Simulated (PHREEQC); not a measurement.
PHREEQC input (ion-association model, wateq4f.dat):

```
SOLUTION 1
  temp 25
  units mmol/kgw
  pH 7 charge
  F 48.38
  N(-3) 0.38
END
```

Output (species under 1e-10 mol/kgw left out):

```
Initial solution 1.

-----------------------------Solution composition------------------------------

	Elements           Molality       Moles

	F                 4.838e-02   4.838e-02
	N(-3)             3.800e-04   3.800e-04

----------------------------Description of solution----------------------------

                                       pH  =   2.298      Charge balance
                                       pe  =   4.000
                        Activity of water  =   0.999
                 Ionic strength (mol/kgw)  =   5.790e-03
                       Mass of water (kg)  =   1.000e+00
                 Total alkalinity (eq/kg)  =  -4.800e-02
                       Temperature (°C)  =  25.00
                  Electrical balance (eq)  =  -5.873e-13
 Percent error, 100*(Cat-|An|)/(Cat+|An|)  =  -0.00
                               Iterations  =   8
                                  Total H  = 1.110620e+02
                                  Total O  = 5.550622e+01

----------------------------Distribution of species----------------------------

                                               Log       Log       Log    mole V
   Species          Molality    Activity  Molality  Activity     Gamma  cm³/mol

   H+              5.410e-03   5.029e-03    -2.267    -2.298    -0.032      0.00
   H2O             5.551e+01   9.991e-01     1.744    -0.000     0.000     18.07
F             4.838e-02
   HF              3.537e-02   3.542e-02    -1.451    -1.451     0.001     (0)
   F-              5.097e-03   4.695e-03    -2.293    -2.328    -0.036     (0)
   H2F2            3.264e-03   3.269e-03    -2.486    -2.486     0.001     (0)
   HF2-            6.927e-04   6.380e-04    -3.159    -3.195    -0.036     (0)
N(-3)         3.800e-04
   NH4+            3.800e-04   3.504e-04    -3.420    -3.455    -0.035     (0)

------------------------------Saturation indices-------------------------------

  Phase               SI** log IAP   log K(298 K,   1 atm)

  H2(g)           -12.60    -15.75   -3.15  H2
  H2O(g)           -1.51     -0.00    1.51  H2O
  NH3(g)          -12.17    -10.40    1.77  NH3
  O2(g)           -57.99    -60.89   -2.89  O2

**For a gas, SI = log10(fugacity). Fugacity = pressure * phi / 1 atm.
  For ideal gases, phi = 1.
```

No solid was allowed to form. Complexes and solids missing from the database can't appear. wateq4f.dat counts part of the HF as a dimer, H2F2, which phreeqc.dat doesn't know; its constant is uncertain. Rows of some solids may be left out of the saturation table. The pe isn't typed and stays at its default of 4, so the indices of metals, sulfur and redox gases mean little.
